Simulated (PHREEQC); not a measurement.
PHREEQC input (ion-association model, wateq4f.dat):

```
SOLUTION 1
  temp 25
  units mol/kgw
  pH 7 charge
  F 0.349
  N(-3) 0.15
  Si 2.8e-06
END
```

Output:

```
Initial solution 1.

-----------------------------Solution composition------------------------------

	Elements           Molality       Moles

	F                 3.490e-01   3.490e-01
	N(-3)             1.500e-01   1.500e-01
	Si                2.800e-06   2.800e-06

----------------------------Description of solution----------------------------

                                       pH  =   3.056      Charge balance
                                       pe  =   4.000
                        Activity of water  =   0.993
                 Ionic strength (mol/kgw)  =   1.511e-01
                       Mass of water (kg)  =   1.000e+00
                 Total alkalinity (eq/kg)  =  -1.990e-01
                       Temperature (°C)  =  25.00
                  Electrical balance (eq)  =   4.847e-17
 Percent error, 100*(Cat-|An|)/(Cat+|An|)  =   0.00
                               Iterations  =  13
                                  Total H  = 1.118114e+02
                                  Total O  = 5.550622e+01

----------------------------Distribution of species----------------------------

                                               Log       Log       Log    mole V
   Species          Molality    Activity  Molality  Activity     Gamma  cm³/mol

   H+              1.088e-03   8.800e-04    -2.963    -3.056    -0.092      0.00
   OH-             1.548e-11   1.129e-11   -10.810   -10.947    -0.137     (0)
   H2O             5.551e+01   9.927e-01     1.744    -0.003     0.000     18.07
F             3.490e-01
   F-              1.080e-01   7.878e-02    -0.967    -1.104    -0.137     (0)
   HF              1.004e-01   1.040e-01    -0.998    -0.983     0.015     (0)
   HF2-            4.308e-02   3.143e-02    -1.366    -1.503    -0.137     (0)
   H2F2            2.720e-02   2.817e-02    -1.565    -1.550     0.015     (0)
   SiF6-2          2.800e-06   9.187e-07    -5.553    -6.037    -0.484     (0)
H(0)          1.059e-17
   H2              5.294e-18   5.482e-18   -17.276   -17.261     0.015     (0)
N(-3)         1.500e-01
   NH4+            1.500e-01   1.139e-01    -0.824    -0.944    -0.120     (0)
   NH3             7.375e-08   7.375e-08    -7.132    -7.132     0.000     (0)
O(0)          0.000e+00
   O2              0.000e+00   0.000e+00   -57.879   -57.864     0.015     (0)
Si            2.800e-06
   SiF6-2          2.800e-06   9.187e-07    -5.553    -6.037    -0.484     (0)
   H4SiO4          3.972e-18   4.113e-18   -17.401   -17.386     0.015     (0)
   H3SiO4-         9.322e-25   6.891e-25   -24.030   -24.162    -0.131     (0)
   H2SiO4-2        1.570e-34   5.327e-35   -33.804   -34.274    -0.469     (0)

------------------------------Saturation indices-------------------------------

  Phase               SI** log IAP   log K(298 K,   1 atm)

  Chalcedony      -13.83    -17.38   -3.55  SiO2
  Cristobalite    -13.79    -17.38   -3.59  SiO2
  H2(g)           -14.11    -17.26   -3.15  H2
  H2O(g)           -1.51     -0.00    1.51  H2O
  NH3(g)           -8.90     -7.13    1.77  NH3
  O2(g)           -54.97    -57.86   -2.89  O2
  Quartz          -13.40    -17.38   -3.98  SiO2
  Silicagel       -14.36    -17.38   -3.02  SiO2
  SiO2(a)         -14.67    -17.38   -2.71  SiO2

**For a gas, SI = log10(fugacity). Fugacity = pressure * phi / 1 atm.
  For ideal gases, phi = 1.
```

This is a speciation only: nothing precipitates in the calculation. wateq4f.dat counts part of the HF as a dimer, H2F2, which phreeqc.dat doesn't know; its constant is uncertain. SiF6-2 is the database's only silicon fluoride. Rows of some solids may be left out of the saturation table. The pe isn't typed and stays at its default of 4, so the indices of metals, sulfur and redox gases mean little.
